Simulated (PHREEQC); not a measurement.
Predominance of Pb at 25 °C: total Pb 8e-06 mol/kgw, in an inert sodium salt; pH is set by adding NaOH or an inert acid, and the ionic strength runs from 0.10 to 0.63 mol/kgw over the map. No CO2 enters from the air. The second axis is log10 of total S(6) in mol/kgw; Pb is present as Pb, under 0.21 atm of O2. Only these solids could form: Litharge, Anglesite, Larnakite.  Each point names the form that holds most of the Pb.

Model: ion-association model, wateq4f.dat, run in PHREEQC.

```
log total S(6) | pH from 1 to 9 in steps of 0.67
  -0.9 | 1 3 3 3 3 3 3 3 3 3 2 2 2
  -1.4 | 1 1 3 3 3 3 3 3 3 3 2 2 2
  -1.9 | 1 1 1 1 1 1 1 1 1 1 2 2 2
  -2.4 | 1 1 1 1 1 1 1 1 1 1 2 2 2
  -2.9 | 1 1 1 1 1 1 1 1 1 1 2 2 2
  -3.4 | 1 1 1 1 1 1 1 1 1 1 1 2 2
  -3.9 | 1 1 1 1 1 1 1 1 1 1 1 2 2
  -4.4 | 1 1 1 1 1 1 1 1 1 1 1 4 4
  -4.9 | 1 1 1 1 1 1 1 1 1 1 1 4 4
  -5.4 | 1 1 1 1 1 1 1 1 1 1 1 4 4
  -5.9 | 1 1 1 1 1 1 1 1 1 1 1 4 4
  -6.4 | 1 1 1 1 1 1 1 1 1 1 1 4 4
  -6.9 | 1 1 1 1 1 1 1 1 1 1 1 4 4
```

Key: 1 = Pb+2, 2 = Larnakite (solid), 3 = PbSO4 (aq), 4 = PbOH+.

Phases and species missing from the database can't appear, and slow reactions may keep a real system off this map.
